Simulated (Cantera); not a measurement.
A perfectly stirred reactor is fed with C2H4 : O2 : N2 = 1 : 5.17 : 19.4 (molar parts), at 0.987 atm; it is adiabatic with a 700 K inlet, and is followed from long to short residence time, starting on the burning branch (τ in s: 0.043, 0.019, 0.0081, 0.0035, 0.0015, 0.00066, 0.00028, 0.00012, 5.3e-05, 2.3e-05).

Detailed kinetics in Cantera: GRI-Mech 3.0 (53 species, 325 reactions). GRI-Mech 3.0 was tuned for natural gas; its chemistry of ethylene as a main component is partial and can be far from experiment.

Question: What does this change do: C2H4 1 to 0.71 parts?

Answer: 
| quantity | before | after |
|---|---|---|
| blow-out, bracketed by the residence times tried | burning at 53.0 µs, out at 23.0 µs | burning at 0.120 ms, out at 53.0 µs |
| x(C2H4) at τ = 43.0 ms | 3.48e-6 | 7.70e-6 |
| x(O2) at τ = 43.0 ms | 0.0844 | 0.120 |
| x(C2H2) at τ = 43.0 ms | 1.40e-6 | 1.28e-6 |
| x(CH2) at τ = 43.0 ms | 4.16e-8 | 1.56e-8 |
| x(N2O) at τ = 43.0 ms | 4.79e-7 | 8.97e-7 |
| x(C2H4) at τ = 0.660 ms | 5.07e-5 | 8.93e-5 |
| x(O2) at τ = 0.660 ms | 0.0873 | 0.122 |
| x(C2H2) at τ = 0.660 ms | 6.84e-6 | 4.22e-6 |
| x(CH2) at τ = 0.660 ms | 1.21e-6 | 8.15e-7 |
| x(N2O) at τ = 0.660 ms | 3.83e-7 | 5.15e-7 |

Question: What does this change do: inlet temperature 700 to 300 K?

Answer: 
```json
[
 {"quantity": "blow-out, bracketed by the residence times tried", "before": "burning at 53.0 µs, out at 23.0 µs", "after": "burning at 0.280 ms, out at 0.120 ms"},
 {"quantity": "x(C2H4) at τ = 43.0 ms", "before": "3.48e-6", "after": "8.78e-6"},
 {"quantity": "x(O2) at τ = 43.0 ms", "before": "0.0844", "after": "0.0848"},
 {"quantity": "x(C2H2) at τ = 43.0 ms", "before": "1.40e-6", "after": "2.31e-6"},
 {"quantity": "x(CH2) at τ = 43.0 ms", "before": "4.16e-8", "after": "3.23e-8"},
 {"quantity": "x(N2O) at τ = 43.0 ms", "before": "4.79e-7", "after": "7.21e-7"},
 {"quantity": "x(C2H4) at τ = 0.660 ms", "before": "5.07e-5", "after": "0.000115"},
 {"quantity": "x(O2) at τ = 0.660 ms", "before": "0.0873", "after": "0.0891"},
 {"quantity": "x(C2H2) at τ = 0.660 ms", "before": "6.84e-6", "after": "8.76e-6"},
 {"quantity": "x(CH2) at τ = 0.660 ms", "before": "1.21e-6", "after": "1.35e-6"},
 {"quantity": "x(N2O) at τ = 0.660 ms", "before": "3.83e-7", "after": "3.77e-7"}
]
```
